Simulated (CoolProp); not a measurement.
The fluid at 275.53 K and 0.0242 MPa is compressed adiabatically to 0.191 MPa with isentropic efficiency 0.85. The same conditions are run with several fluids, on thermodynamics alone (safety and materials aside).

The numbers come from the reference Helmholtz-energy equation of state of each fluid (R11: Jacobsen 1992; isobutane: Bücker 2006; CHF3 (R23): Penoncello 2003; nitrous oxide: Lemmon 2006; R407C: Lemmon 2003) in CoolProp. Blends and air are pseudo-pure fits.

Q: Rank R11, isobutane, CHF3 (R23), nitrous oxide, R407C by work (kJ/kg), highest first.

A: nitrous oxide (158), isobutane (103), CHF3 (R23) (93.9), R407C (72.5), R11 (44.4)

```tsv
fluid	final temperature (K)	final density (kg/m³)
R11	354.5	9.25
isobutane	338.5	4.08
CHF3 (R23)	396.3	4.08
nitrous oxide	445.6	2.28
R407C	362.0	5.55
```
